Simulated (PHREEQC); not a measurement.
4.4 g of hydrous ferric oxide (600 m²/g; 0.2 weak and 0.005 strong sites per Fe, Dzombak-Morel constants, diffuse double layer) in 1 kg of water with 0.3 mol/kgw of an inert sodium salt and 0.0015 mol/kgw CdCl2, at 25 °C; the pH is set by adding NaOH or the inert anion's acid. Oxygen alone is held at its pressure in air (log pO2 = -0.68). The system is closed to CO2. Precipitation was switched off in this run.

Base run: PHREEQC, ion-association model, wateq4f.dat. Each further column changes one thing. The table gives surface charge σ (C/m²).

```csv
pH,base,background salt from 0.3 to 0.03 mol/kgw,oxide from 4.4 to 22 g/kgw
4,0.349,0.281,0.350
4.5,0.319,?,0.321
5,0.271,0.166,0.273
5.5,0.213,?,0.214
6,0.158,?,0.158
6.5,0.113,?,0.109
7.5,0.050,0.022,0.037
8,0.023,0.009,0.009
8.5,-0.004,?,-0.018
9,-0.031,?,-0.048
9.5,-0.063,?,-0.083
10,-0.100,-0.047,-0.127
```

Task: What belongs in the gaps?

Result: 
- 4.5, background salt from 0.3 to 0.03 mol/kgw: 0.223
- 5.5, background salt from 0.3 to 0.03 mol/kgw: 0.118
- 6, background salt from 0.3 to 0.03 mol/kgw: 0.081
- 6.5, background salt from 0.3 to 0.03 mol/kgw: 0.054
- 8.5, background salt from 0.3 to 0.03 mol/kgw: -0.002
- 9, background salt from 0.3 to 0.03 mol/kgw: -0.013
- 9.5, background salt from 0.3 to 0.03 mol/kgw: -0.027
